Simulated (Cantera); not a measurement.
A closed system holds: 1 mol SiHCl3, 0.89 mol CH4, a varied amount of H2, 0.055 mol C3H8, held at 75.0 Torr.

Cantera equilibrium calculation (NASA polynomials, part measured and part estimated; ideal gas, pure solids and liquids). Candidate condensed phases: C, C6H6, C7H8, C8H18, Si, SiC; 109 gas species. The tables' values for SiCl3 are old estimates. The numbers say what is thermodynamically allowed, not how fast it happens.

Q: What condenses at these points (T in °C, n(H2) in mol): (1552, 46); (1952, 22); (2252, 40); (2252, 34); (2052, 28); (2152, 34)?

A: 
```tsv
T (°C)	n(H2) in mol	condensed phases	Si condensed (%)
1552	46	C + SiC	98.5
1952	22	C + SiC	89.9
2252	40	gas only	0.0
2252	34	gas only	0.0
2052	28	SiC	81.2
2152	34	SiC	53.2
```
